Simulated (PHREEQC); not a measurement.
PHREEQC input (ion-association model, wateq4f.dat):

```
SOLUTION_SPECIES
  PO4-3 + 3H+ = H3PO4  # constants of phreeqc.dat
    -log_k 21.721
    -delta_h -10.1 kJ
SOLUTION 1
  temp 25
  units mmol/kgw
  pH 7 charge
  S(6) 20
  Zn 20.048
  Cl 0.096
  P 0.27
  Na 0.27
END
```

Output (species under 1e-08 mol/kgw left out):

```
Initial solution 1.

-----------------------------Solution composition------------------------------

	Elements           Molality       Moles

	Cl                9.600e-05   9.600e-05
	Na                2.700e-04   2.700e-04
	P                 2.700e-04   2.700e-04
	S(6)              2.000e-02   2.000e-02
	Zn                2.005e-02   2.005e-02

----------------------------Description of solution----------------------------

                                       pH  =   5.347      Charge balance
                                       pe  =   4.000
                        Activity of water  =   0.999
                 Ionic strength (mol/kgw)  =   4.874e-02
                       Mass of water (kg)  =   1.000e+00
                 Total alkalinity (eq/kg)  =  -7.860e-17
                       Temperature (°C)  =  25.00
                  Electrical balance (eq)  =   4.881e-12
 Percent error, 100*(Cat-|An|)/(Cat+|An|)  =   0.00
                               Iterations  =   9
                                  Total H  = 1.110130e+02
                                  Total O  = 5.558730e+01

----------------------------Distribution of species----------------------------

                                               Log       Log       Log    mole V
   Species          Molality    Activity  Molality  Activity     Gamma  cm³/mol

   H+              5.261e-06   4.497e-06    -5.279    -5.347    -0.068      0.00
   H2O             5.551e+01   9.995e-01     1.744    -0.000     0.000     18.07
Cl            9.600e-05
   Cl-             9.450e-05   7.698e-05    -4.025    -4.114    -0.089     (0)
   ZnCl+           1.492e-06   1.220e-06    -5.826    -5.914    -0.087     (0)
Na            2.700e-04
   Na+             2.631e-04   2.170e-04    -3.580    -3.664    -0.084     (0)
   NaSO4-          6.939e-06   5.759e-06    -5.159    -5.240    -0.081     (0)
P             2.700e-04
   H2PO4-          2.634e-04   2.186e-04    -3.579    -3.660    -0.081     (0)
   HPO4-2          6.461e-06   3.018e-06    -5.190    -5.520    -0.331     (0)
   H3PO4           1.431e-07   1.448e-07    -6.844    -6.839     0.005     (0)
S(6)          2.000e-02
   SO4-2           1.139e-02   5.296e-03    -1.944    -2.276    -0.332     (0)
   ZnSO4           7.229e-03   7.310e-03    -2.141    -2.136     0.005     (0)
   Zn(SO4)2-2      6.870e-04   3.147e-04    -3.163    -3.502    -0.339     (0)
   NaSO4-          6.939e-06   5.759e-06    -5.159    -5.240    -0.081     (0)
   HSO4-           2.816e-06   2.316e-06    -5.550    -5.635    -0.085     (0)
Zn            2.005e-02
   Zn+2            1.213e-02   5.888e-03    -1.916    -2.230    -0.314     (0)
   ZnSO4           7.229e-03   7.310e-03    -2.141    -2.136     0.005     (0)
   Zn(SO4)2-2      6.870e-04   3.147e-04    -3.163    -3.502    -0.339     (0)
   ZnOH+           1.744e-06   1.435e-06    -5.758    -5.843    -0.085     (0)
   ZnCl+           1.492e-06   1.220e-06    -5.826    -5.914    -0.087     (0)

------------------------------Saturation indices-------------------------------

  Phase               SI** log IAP   log K(298 K,   1 atm)

  Bianchite        -2.74     -4.51   -1.76  ZnSO4:6H2O
  Goslarite        -2.55     -4.51   -1.96  ZnSO4:7H2O
  H2(g)           -18.69    -21.84   -3.15  H2
  H2O(g)           -1.51     -0.00    1.51  H2O
  Halite           -9.36     -7.78    1.58  NaCl
  Mirabilite       -8.49     -9.61   -1.11  Na2SO4:10H2O
  O2(g)           -45.80    -48.69   -2.89  O2
  Thenardite       -9.42     -9.60   -0.18  Na2SO4
  Zincite(c)       -2.68      8.46   11.14  ZnO
  Zincosite        -7.52     -4.51    3.01  ZnSO4
  Zn(OH)2-a        -3.99      8.46   12.45  Zn(OH)2
  Zn(OH)2-b        -3.29      8.46   11.75  Zn(OH)2
  Zn(OH)2-c        -3.74      8.46   12.20  Zn(OH)2
  Zn(OH)2-e        -3.04      8.46   11.50  Zn(OH)2
  Zn(OH)2-g        -3.25      8.46   11.71  Zn(OH)2
  Zn2(OH)2SO4      -3.54      3.96    7.50  Zn2(OH)2SO4
  Zn2(OH)3Cl       -7.73      7.47   15.20  Zn2(OH)3Cl
  Zn3(PO4)2:4w      0.31    -31.73  -32.04  Zn3(PO4)2:4H2O
  Zn3O(SO4)2      -19.57     -0.55   19.02  ZnO:2ZnSO4
  Zn4(OH)6SO4      -7.52     20.88   28.40  Zn4(OH)6SO4
  Zn5(OH)8Cl2     -15.10     23.40   38.50  Zn5(OH)8Cl2
  ZnCl2           -17.49    -10.46    7.03  ZnCl2
  ZnMetal         -35.99    -10.23   25.76  Zn
  ZnO(a)           -2.85      8.46   11.31  ZnO
  ZnSO4:H2O        -3.94     -4.51   -0.57  ZnSO4:H2O

**For a gas, SI = log10(fugacity). Fugacity = pressure * phi / 1 atm.
  For ideal gases, phi = 1.
```

This is a speciation only: nothing precipitates in the calculation. The solution is supersaturated, for example in Zn3(PO4)2:4w, so a real one may precipitate; this is no full list. H3PO4, which wateq4f.dat lacks, is added to it with the constant of phreeqc.dat. The database has no phosphate complexes of Zn. Rows of some solids may be left out of the saturation table. The pe isn't typed and stays at its default of 4, so the indices of metals, sulfur and redox gases mean little.
